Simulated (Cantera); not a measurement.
# SiO2 + H2 (sublimation and decomposition of ceramics)

Input: 1 mol SiO2, 0.27 mol H2.

Equilibrium computed with Cantera from the NASA thermochemical tables; the gas is ideal and each condensed phase is pure. Candidate condensed phases: H2O, Si, SiO2; 18 gas species. The tables hold silica as quartz up to 1696 K and as liquid above; real silica turns to tridymite and cristobalite and melts near 1996 K. The numbers say what is thermodynamically allowed, not how fast it happens.

Stable condensed phases:

```
T in K \ P in Pa
               1     4.6      22     100     460    2200   10000   46000  220000 1000000
   2900        A       A       A       A       A       A       A       B       B       B
   2800        A       A       A       A       A       A       A       B       B       B
   2700        A       A       A       A       A       A       B       B       B       B
   2600        A       A       A       A       A       A       B       B       B       B
   2500        A       A       A       A       A       B       B       B       B       B
   2400        A       A       A       A       B       B       B       B       B       B
   2300        A       A       A       A       B       B       B       B       B       B
   2200        A       A       A       B       B       B       B       B       B       B
   2100        A       A       B       B       B       B       B       B       B       B
   2000        A       B       B       B       B       B       B       B       B       B
   1900        B       B       B       B       B       B       B       B       B       B
   1800        B       B       B       B       B       B       B       B       B       B
   1700        B       B       B       B       B       B       B       B       B       B
   1600        B       B       B       B       B       B       B       B       B       B
```

A: gas only; B: SiO2.
